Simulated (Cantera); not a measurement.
A perfectly stirred reactor is fed with C2H4 : O2 : N2 : H2 = 0.0075 : 0.04 : 1 : 0.0086 (molar parts), at 1.01 bar; it is held at 1375 K, and followed from long to short residence time.

Model: GRI-Mech 3.0 (53 species, 325 reactions), integrated in Cantera. GRI-Mech 3.0 was tuned for natural gas; its chemistry of ethylene as a main component is partial and can be far from experiment. The temperature is held fixed by assumption; the heat of reaction is taken as removed at once.

### Question
Predict: x(C2H4) at τ = 6.10 s; x(O2) at τ = 6.10 s; x(N2O) at τ = 6.10 s; x(CO) at τ = 6.10 s; x(HO2) at τ = 6.10 s; x(C2H4) at τ = 0.110 s; x(O2) at τ = 0.110 s; x(N2O) at τ = 0.110 s; x(CO) at τ = 0.110 s; x(HO2) at τ = 0.110 s.

### Answer
```json
{
 "x(C2H4) at τ = 6.10 s": "7.10e-7",
 "x(O2) at τ = 6.10 s": "0.0126",
 "x(N2O) at τ = 6.10 s": "5.37e-7",
 "x(CO) at τ = 6.10 s": "2.27e-5",
 "x(HO2) at τ = 6.10 s": "2.32e-7",
 "x(C2H4) at τ = 0.110 s": "5.89e-6",
 "x(O2) at τ = 0.110 s": "0.0127",
 "x(N2O) at τ = 0.110 s": "5.07e-7",
 "x(CO) at τ = 0.110 s": "0.000322",
 "x(HO2) at τ = 0.110 s": "1.91e-6"
}
```
